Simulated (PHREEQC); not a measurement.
Part of a PHREEQC output (ion-association model, phreeqc.dat) (species under 1e-09 mol/kgw left out):

```
Initial solution 1.

-----------------------------Solution composition------------------------------

	Elements           Molality       Moles

	C(4)              2.100e-03   2.100e-03
	Cl                7.600e-03   7.600e-03
	K                 9.700e-03   9.700e-03
	Na                2.000e-02   2.000e-02
	S(6)              1.000e-02   1.000e-02

----------------------------Description of solution----------------------------

                                       pH  =   7.817      Charge balance
                                       pe  =   4.000
    Specific Conductance (µS/cm,  70°C)  = 6946
                        Density (g/cm³)  =   0.97947
                               Volume (L)  =   1.02321
                        Activity of water  =   0.999
                 Ionic strength (mol/kgw)  =   3.758e-02
                       Mass of water (kg)  =   1.000e+00
                 Total alkalinity (eq/kg)  =   2.100e-03
                       Total CO2 (mol/kg)  =   2.100e-03
                       Temperature (°C)  =  70.00
                  Electrical balance (eq)  =   5.752e-13
 Percent error, 100*(Cat-|An|)/(Cat+|An|)  =   0.00
                               Iterations  =   5
                                  Total H  = 1.110145e+02
                                  Total O  = 5.555248e+01

----------------------------Distribution of species----------------------------

                                               Log       Log       Log    mole V
   Species          Molality    Activity  Molality  Activity     Gamma  cm³/mol

   OH-             1.298e-05   1.059e-05    -4.887    -4.975    -0.088     -3.97
   H+              1.783e-08   1.524e-08    -7.749    -7.817    -0.068      0.00
   H2O             5.551e+01   9.992e-01     1.744    -0.000     0.000     18.43
C(4)          2.100e-03
   HCO3-           1.999e-03   1.662e-03    -2.699    -2.779    -0.080     26.00
   CO2             5.114e-05   5.158e-05    -4.291    -4.288     0.004     36.77
   NaCO3-          2.123e-05   1.748e-05    -4.673    -4.757    -0.084     -0.01
   CO3-2           1.697e-05   8.123e-06    -4.770    -5.090    -0.320     -6.59
   NaHCO3          1.195e-05   1.205e-05    -4.923    -4.919     0.004      1.80
Cl            7.600e-03
   Cl-             7.600e-03   6.222e-03    -2.119    -2.206    -0.087     17.99
K             9.700e-03
   K+              9.173e-03   7.498e-03    -2.037    -2.125    -0.088     10.03
   KSO4-           5.272e-04   4.385e-04    -3.278    -3.358    -0.080     34.33
Na            2.000e-02
   Na+             1.944e-02   1.608e-02    -1.711    -1.794    -0.082      0.14
   NaSO4-          5.224e-04   4.345e-04    -3.282    -3.362    -0.080     11.98
   NaCO3-          2.123e-05   1.748e-05    -4.673    -4.757    -0.084     -0.01
   NaHCO3          1.195e-05   1.205e-05    -4.923    -4.919     0.004      1.80
S(6)          1.000e-02
   SO4-2           8.950e-03   4.207e-03    -2.048    -2.376    -0.328     16.56
   KSO4-           5.272e-04   4.385e-04    -3.278    -3.358    -0.080     34.33
   NaSO4-          5.224e-04   4.345e-04    -3.282    -3.362    -0.080     11.98
   HSO4-           2.340e-08   1.927e-08    -7.631    -7.715    -0.084     41.60

------------------------------Saturation indices-------------------------------

  Phase               SI** log IAP   log K(343 K,   1 atm)

  CO2(g)           -2.44     -4.29   -1.85  CO2
  H2(g)           -23.82    -26.95   -3.14  H2
  H2O(g)           -0.52     -0.00    0.51  H2O
  Halite           -5.60     -4.00    1.60  NaCl
  O2(g)           -22.77    -25.86   -3.09  O2
  Sylvite          -5.43     -4.33    1.10  KCl

**For a gas, SI = log10(fugacity). Fugacity = pressure * phi / 1 atm.
  For ideal gases, phi = 1.
```

Question: What share of the Na does its main species hold, and what mean charge does dissolved Na carry?

Answer: Na+ holds 97 % of the Na; over all its species the charge per Na is 0.95.

No solid was allowed to form. Away from 25 °C the constants follow the database's enthalpies or fits; those with neither stay at their 25 °C values. Rows of some solids may be left out of the saturation table. The pe isn't typed and stays at its default of 4, so the indices of metals, sulfur and redox gases mean little. Solids whose constants lack an enthalpy keep their 25 °C log K in the table.
